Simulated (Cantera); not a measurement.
An isothermal, constant-pressure homogeneous reactor starts with C2H4 : O2 : N2 = 0.026 : 0.0039 : 1 (molar parts), equivalence ratio 20, at 1550 K and 3750 Torr. Integrator tolerance rtol = 1e-08.

Cantera simulation using GRI-Mech 3.0 (53 species, 325 reactions); the numbers are that mechanism's predictions, not measurements. GRI-Mech 3.0 was tuned for natural gas; its chemistry of ethylene as a main component is partial and can be far from experiment. GRI-Mech 3.0 stops at C3 and has no aromatics, soot or wall deposition, so with more carbon than oxygen in the feed, carbon stays in small species such as C2H2 where larger ones or solid carbon would form.

Question: What does this change do: temperature 1550 to 1300 K?

Answer: 
```
quantity                                             before                                     after
-----------------  ----------------------------------------  ----------------------------------------
x(C2H4) at 2.00 s  0.000421 (gas-phase equilibrium 9.95e-5)  0.00389 (gas-phase equilibrium 0.000967)
x(O2) at 2.00 s       <1e-12 (gas-phase equilibrium <1e-12)     <1e-12 (gas-phase equilibrium <1e-12)
x(O) at 2.00 s        <1e-12 (gas-phase equilibrium <1e-12)     <1e-12 (gas-phase equilibrium <1e-12)
x(H2O2) at 2.00 s     <1e-12 (gas-phase equilibrium <1e-12)     <1e-12 (gas-phase equilibrium <1e-12)
x(NO) at 2.00 s     9.14e-11 (gas-phase equilibrium <1e-12)   5.34e-11 (gas-phase equilibrium <1e-12)
x(H2) at 2.00 s       0.0239 (gas-phase equilibrium 0.0270)     0.0173 (gas-phase equilibrium 0.0168)
```
